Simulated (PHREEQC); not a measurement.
Alkaline etch or developer: speciation

Make-up at 25 °C: 0.0075 mol/kgw NH3, 4.2e-05 mol/kgw Na2SiO3 and 0.00039 mol/kgw K2CO3. Closed to the air; pH follows from the charge balance.

Equilibrium calculation in PHREEQC: ion-association model, phreeqc.dat.

Question: Give the saturation index SI = log(IAP/K) of Chalcedony (SiO2), SiO2(a) (SiO2), Quartz (SiO2), before anything precipitates. Which could form?

Answer: Chalcedony -1.72; SiO2(a) -2.56; Quartz -1.29. All of them are undersaturated. (pH 10.64.)
